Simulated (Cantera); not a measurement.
Charge: 1 mol CF4, 0.25 mol F2, 0.083 mol H2, held at 2723 K and 0.100 bar.

Method: chemical equilibrium by Gibbs-energy minimisation in Cantera with the NASA 1993 tables (ideal gas, pure condensed phases). Candidate condensed phases: C, C6H6, C7H8, C8H18; 95 gas species. Gases not in the tables: C2F6 and larger saturated fluorocarbons. Equilibrium is a limit: real reactors are often held back by kinetics, nucleation or transport.

Base state: F 0.642, CF2 0.251, HF 0.0510, CF4 0.0371, CF3 0.0107, CF 0.00883, C2F2 1.33e-5, F2 1.28e-5 (mole fractions); condensed: gas only.

Question: What changes in the equilibrium state with this change: H2 from 0.083 to 0.38 mol?

Answer: 
```tsv
species	before	after
F	0.642	0.478
CF2	0.251	0.255
HF	0.0510	0.225
CF4	0.0371	0.0210
CF	0.00883	0.0121
CF3	0.0107	0.00808
H	1.09e-5	6.44e-5
C2F2	1.33e-5	2.49e-5
C	6.25e-6	1.14e-5
F2	1.28e-5	7.10e-6
```

Question: What changes in the equilibrium state with this change: temperature from 2723 K to 1100 K?

Answer: 
| species | before | after |
|---|---|---|
| CF4 | 0.0371 | 0.693 |
| F | 0.642 | 0.152 |
| HF | 0.0510 | 0.115 |
| CF2 | 0.251 | <1e-9 |
| CF3 | 0.0107 | <1e-9 |
| F2 | 1.28e-5 | 0.0396 |
| CF | 0.00883 | <1e-9 |
| C2F2 | 1.33e-5 | <1e-9 |
| H | 1.09e-5 | <1e-9 |
